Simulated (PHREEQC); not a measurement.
PHREEQC input (ion-association model, wateq4f.dat):

```
SOLUTION_SPECIES
  PO4-3 + 3H+ = H3PO4  # constants of phreeqc.dat
    -log_k 21.721
    -delta_h -10.1 kJ
SOLUTION 1
  temp 25
  units mol/kgw
  pH 7 charge
  P 0.0089
  Na 0.2027
  Cl 0.19
  C(4) 1 CO2(g) -3.5
END
```

Output (species under 1e-12 mol/kgw left out):

```
Initial solution 1.

-----------------------------Solution composition------------------------------

	Elements           Molality       Moles

	C(4)              3.878e-05   3.878e-05  Equilibrium with CO2(g)
	Cl                1.900e-01   1.900e-01
	Na                2.027e-01   2.027e-01
	P                 8.900e-03   8.900e-03

----------------------------Description of solution----------------------------

                                       pH  =   6.624      Charge balance
                                       pe  =   4.000
                        Activity of water  =   0.993
                 Ionic strength (mol/kgw)  =   2.057e-01
                       Mass of water (kg)  =   1.000e+00
                 Total alkalinity (eq/kg)  =   3.800e-03
                       Total CO2 (mol/kg)  =   3.878e-05
                       Temperature (°C)  =  25.00
                  Electrical balance (eq)  =  -6.066e-17
 Percent error, 100*(Cat-|An|)/(Cat+|An|)  =  -0.00
                               Iterations  =  15
                                  Total H  = 1.110265e+02
                                  Total O  = 5.554192e+01

----------------------------Distribution of species----------------------------

                                               Log       Log       Log    mole V
   Species          Molality    Activity  Molality  Activity     Gamma  cm³/mol

   H+              2.985e-07   2.378e-07    -6.525    -6.624    -0.099      0.00
   OH-             5.935e-08   4.182e-08    -7.227    -7.379    -0.152     (0)
   H2O             5.551e+01   9.932e-01     1.744    -0.003     0.000     18.07
C(4)          3.878e-05
   HCO3-           2.687e-05   2.000e-05    -4.571    -4.699    -0.128     (0)
   CO2             1.027e-05   1.077e-05    -4.989    -4.968     0.021     (0)
   NaHCO3          1.611e-06   1.689e-06    -5.793    -5.772     0.021     (0)
   NaCO3-          1.482e-08   1.103e-08    -7.829    -7.957    -0.128     (0)
   CO3-2           1.285e-08   3.945e-09    -7.891    -8.404    -0.513     (0)
Cl            1.900e-01
   Cl-             1.900e-01   1.348e-01    -0.721    -0.870    -0.149     (0)
Na            2.027e-01
   Na+             2.023e-01   1.501e-01    -0.694    -0.824    -0.130     (0)
   NaHPO4-         3.920e-04   2.918e-04    -3.407    -3.535    -0.128     (0)
   NaHCO3          1.611e-06   1.689e-06    -5.793    -5.772     0.021     (0)
   NaCO3-          1.482e-08   1.103e-08    -7.829    -7.957    -0.128     (0)
P             8.900e-03
   H2PO4-          5.128e-03   3.817e-03    -2.290    -2.418    -0.128     (0)
   HPO4-2          3.380e-03   9.968e-04    -2.471    -3.001    -0.530     (0)
   NaHPO4-         3.920e-04   2.918e-04    -3.407    -3.535    -0.128     (0)
   H3PO4           1.274e-07   1.336e-07    -6.895    -6.874     0.021     (0)
   PO4-3           2.948e-08   1.890e-09    -7.530    -8.724    -1.193     (0)

------------------------------Saturation indices-------------------------------

  Phase               SI** log IAP   log K(298 K,   1 atm)

  CO2(g)           -3.50     -4.97   -1.47  CO2
  H2(g)           -21.25    -24.40   -3.15  H2
  H2O(g)           -1.51     -0.00    1.51  H2O
  Halite           -3.28     -1.69    1.58  NaCl
  Nahcolite        -4.97     -5.52   -0.55  NaHCO3
  Natron           -8.77    -10.08   -1.31  Na2CO3:10H2O
  O2(g)           -40.70    -43.59   -2.89  O2
  Thermonatrite   -10.18    -10.05    0.12  Na2CO3:H2O
  Trona           -14.78    -15.58   -0.80  NaHCO3:Na2CO3:2H2O

**For a gas, SI = log10(fugacity). Fugacity = pressure * phi / 1 atm.
  For ideal gases, phi = 1.
```

No solid was allowed to form. H3PO4, which wateq4f.dat lacks, is added to it with the constant of phreeqc.dat. Rows of some solids may be left out of the saturation table. The pe isn't typed and stays at its default of 4, so the indices of metals, sulfur and redox gases mean little.
